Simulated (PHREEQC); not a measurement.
PHREEQC input (ion-association model, wateq4f.dat):

```
SOLUTION_SPECIES
  PO4-3 + 3H+ = H3PO4  # constants of phreeqc.dat
    -log_k 21.721
    -delta_h -10.1 kJ
SOLUTION 1
  temp 75
  units mol/kgw
  pH 7 charge
  P 0.011
  Na 0.011
  Cl 0.0019
  As(5) 0.0012
END
```

Output (species under 1e-08 mol/kgw left out):

```
Initial solution 1.

-----------------------------Solution composition------------------------------

	Elements           Molality       Moles

	As(5)             1.200e-03   1.200e-03
	Cl                1.900e-03   1.900e-03
	Na                1.100e-02   1.100e-02
	P                 1.100e-02   1.100e-02

----------------------------Description of solution----------------------------

                                       pH  =   3.035      Charge balance
                                       pe  =   4.000
                        Activity of water  =   1.000
                 Ionic strength (mol/kgw)  =   1.203e-02
                       Mass of water (kg)  =   1.000e+00
                 Total alkalinity (eq/kg)  =  -3.100e-03
                       Temperature (°C)  =  75.00
                  Electrical balance (eq)  =  -5.389e-13
 Percent error, 100*(Cat-|An|)/(Cat+|An|)  =  -0.00
                               Iterations  =   9
                                  Total H  = 1.110399e+02
                                  Total O  = 5.555502e+01

----------------------------Distribution of species----------------------------

                                               Log       Log       Log    mole V
   Species          Molality    Activity  Molality  Activity     Gamma  cm³/mol

   H+              1.028e-03   9.235e-04    -2.988    -3.035    -0.046      0.00
   H2O             5.551e+01   9.996e-01     1.744    -0.000     0.000     18.48
As(5)         1.200e-03
   H2AsO4-         9.641e-04   8.519e-04    -3.016    -3.070    -0.054     (0)
   H3AsO4          2.357e-04   2.364e-04    -3.628    -3.626     0.001     (0)
   HAsO4-2         1.262e-07   7.690e-08    -6.899    -7.114    -0.215     (0)
Cl            1.900e-03
   Cl-             1.900e-03   1.675e-03    -2.721    -2.776    -0.055     (0)
Na            1.100e-02
   Na+             1.100e-02   9.736e-03    -1.959    -2.012    -0.053     (0)
   NaHPO4-         1.486e-08   1.320e-08    -7.828    -7.880    -0.052     (0)
P             1.100e-02
   H2PO4-          9.161e-03   8.135e-03    -2.038    -2.090    -0.052     (0)
   H3PO4           1.838e-03   1.843e-03    -2.736    -2.735     0.001     (0)
   HPO4-2          1.125e-06   6.952e-07    -5.949    -6.158    -0.209     (0)
   NaHPO4-         1.486e-08   1.320e-08    -7.828    -7.880    -0.052     (0)

------------------------------Saturation indices-------------------------------

  Phase               SI** log IAP   log K(348 K,   1 atm)

  As2O5(cr)       -14.68     -7.25    7.43  As2O5
  H2(g)           -14.07    -17.40   -3.34  H2
  H2O(g)           -0.40     -0.00    0.40  H2O
  Halite           -6.47     -4.79    1.68  NaCl
  O2(g)           -40.65    -43.75   -3.10  O2

**For a gas, SI = log10(fugacity). Fugacity = pressure * phi / 1 atm.
  For ideal gases, phi = 1.
```

This is a speciation only: nothing precipitates in the calculation. H3PO4, which wateq4f.dat lacks, is added to it with the constant of phreeqc.dat. At this temperature some constants are extrapolated from 25 °C, and those without enthalpy data are left unchanged. Rows of some solids may be left out of the saturation table. The pe isn't typed and stays at its default of 4, so the indices of metals, sulfur and redox gases mean little. Solids whose constants lack an enthalpy keep their 25 °C log K in the table.
